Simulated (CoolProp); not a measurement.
The fluid at 185.23 K and 14.9 MPa flows at 22 m/s in a round tube of 10 mm bore and 0.25 µm roughness, fully developed (64/Re and Nu = 3.66 if laminar; Colebrook and Gnielinski if turbulent). The same conditions are run with several fluids, on thermodynamics alone (safety and materials aside).

The numbers come from the reference Helmholtz-energy equation of state of each fluid (CHF3 (R23): Penoncello 2003; n-pentane: Thol 2019; R134a: Tillner-Roth 1994; R227EA: Lemmon 2016; methanol: de Reuck 1993) in CoolProp.

```
fluid       Reynolds number  Darcy friction factor  pressure drop (Pa/m)  heat-transfer coefficient (W/(m² K))  mass flow (kg/h)
----------  ---------------  ---------------------  --------------------  ------------------------------------  ----------------
CHF3 (R23)           862000                 0.0124                451000                                 39200              9330
n-pentane            229000                 0.0154                274000                                 21700              4560
R134a                227000                 0.0155                588000                                 22500              9760
R227EA               270000                 0.0150                651000                                 18100             11200
methanol              21500                 0.0255                556000                                  9020              5610
```

Transport values come from each fluid's own correlations; those of n-pentane, R134a, R227EA are estimates that may be off by 10 % or more.
